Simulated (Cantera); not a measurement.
Feed: 1 mol CHF₃, 0.2 mol HCl, 1.4 mol H₂, at 2825 K and 0.0220 bar.

Equilibrium computed with Cantera from the NASA thermochemical tables; the gas is ideal and each condensed phase is pure. Candidate condensed phases: C, C₆H₆, C₇H₈, C₈H₁₈; 118 gas species. Rates play no part.

Base state: HF 0.747, H 0.137, H₂ 0.0514, Cl 0.0326, HCl 0.0178, F 0.00876, C₃ 0.00195, C₂H₂ (acetylene) 0.00186 (mole fractions); condensed: C(graphite).

What changes in the equilibrium state with this change: HCl from 0.2 to 0.048 mol?


| species | before | after |
|---|---|---|
| HF | 0.747 | 0.792 |
| H | 0.137 | 0.132 |
| H₂ | 0.0514 | 0.0482 |
| Cl | 0.0326 | 0.00839 |
| HCl | 0.0178 | 0.00444 |
| C₂HCl | 1.18e-5 | 2.94e-6 |
| CF₂ | 2.55e-5 | 3.05e-5 |
| CF | 0.000688 | 0.000753 |
| F | 0.00876 | 0.00960 |
| C(graphite), mol | 0.950 | 0.954 |
